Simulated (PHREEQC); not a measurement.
## Buffer: an equilibrium model

Consider water at 20 °C with 0.38 mol KH2PO4, 0.00036 mol Na2B4O7 and 0.17 mol KCl per kg of water. It is in equilibrium with CO2 at log p = -3.4 (atm). Otherwise closed; pH follows from the charge balance.

All values are PHREEQC results (ion-association model, wateq4f.dat), not measurements.

Precipitation was switched off in this run.

### Question
Predict the pH.

### Answer
pH 4.37.

### Question
In which forms is C present?

### Answer
CO2 98 %, HCO3- 1.6 % of the C.

H3PO4, which wateq4f.dat lacks, is added to it with the constant of phreeqc.dat.
